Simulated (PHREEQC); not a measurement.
PHREEQC input (ion-association model, phreeqc.dat):

```
SOLUTION 1
  temp 20
  units mmol/kgw
  pH 7 charge
  P 15
  Na 45
  N(-3) 2.3
  Cl 3.5
  K 3.5
END
```

Output (species under 1e-08 mol/kgw left out):

```
Initial solution 1.

-----------------------------Solution composition------------------------------

	Elements           Molality       Moles

	Cl                3.500e-03   3.500e-03
	K                 3.500e-03   3.500e-03
	N(-3)             2.300e-03   2.300e-03
	Na                4.500e-02   4.500e-02
	P                 1.500e-02   1.500e-02

----------------------------Description of solution----------------------------

                                       pH  =  11.909      Charge balance
                                       pe  =   4.000
    Specific Conductance (µS/cm,  20°C)  = 4478
                        Density (g/cm³)  =   1.00113
                               Volume (L)  =   1.00176
                        Activity of water  =   0.999
                 Ionic strength (mol/kgw)  =   7.881e-02
                       Mass of water (kg)  =   1.000e+00
                 Total alkalinity (eq/kg)  =   3.230e-02
                       Temperature (°C)  =  20.00
                  Electrical balance (eq)  =  -6.461e-13
 Percent error, 100*(Cat-|An|)/(Cat+|An|)  =  -0.00
                               Iterations  =  11
                                  Total H  = 1.110335e+02
                                  Total O  = 5.557332e+01

----------------------------Distribution of species----------------------------

                                               Log       Log       Log    mole V
   Species          Molality    Activity  Molality  Activity     Gamma  cm³/mol

   OH-             7.099e-03   5.543e-03    -2.149    -2.256    -0.107     -4.02
   H2O             5.551e+01   9.987e-01     1.744    -0.001     0.000     18.05
Cl            3.500e-03
   Cl-             3.500e-03   2.748e-03    -2.456    -2.561    -0.105     18.13
K             3.500e-03
   K+              3.482e-03   2.726e-03    -2.458    -2.564    -0.106      9.04
   KHPO4-          1.844e-05   1.482e-05    -4.734    -4.829    -0.095     38.80
N(-3)         2.300e-03
   NH3             2.291e-03   2.333e-03    -2.640    -2.632     0.008     24.19
   NH4+            9.433e-06   7.231e-06    -5.025    -5.141    -0.115     17.98
Na            4.500e-02
   Na+             4.476e-02   3.582e-02    -1.349    -1.446    -0.097     -1.41
   NaHPO4-         2.423e-04   1.947e-04    -3.616    -3.711    -0.095     38.91
P             1.500e-02
   PO4-3           7.911e-03   9.207e-04    -2.102    -3.036    -0.934    -20.86
   HPO4-2          6.828e-03   2.788e-03    -2.166    -2.555    -0.389      7.75
   NaHPO4-         2.423e-04   1.947e-04    -3.616    -3.711    -0.095     38.91
   KHPO4-          1.844e-05   1.482e-05    -4.734    -4.829    -0.095     38.80
   H2PO4-          7.090e-08   5.699e-08    -7.149    -7.244    -0.095     33.63

------------------------------Saturation indices-------------------------------

  Phase               SI** log IAP   log K(293 K,   1 atm)

  H2(g)           -31.86    -34.95   -3.09  H2
  H2O(g)           -1.63     -0.00    1.63  H2O
  Halite           -5.57     -4.01    1.57  NaCl
  NH3(g)           -4.53     -2.63    1.90  NH3
  O2(g)           -21.28    -24.13   -2.85  O2
  Sylvite          -6.00     -5.13    0.87  KCl

**For a gas, SI = log10(fugacity). Fugacity = pressure * phi / 1 atm.
  For ideal gases, phi = 1.
```

This is a speciation only: nothing precipitates in the calculation. Rows of some solids may be left out of the saturation table. The pe isn't typed and stays at its default of 4, so the indices of metals, sulfur and redox gases mean little.
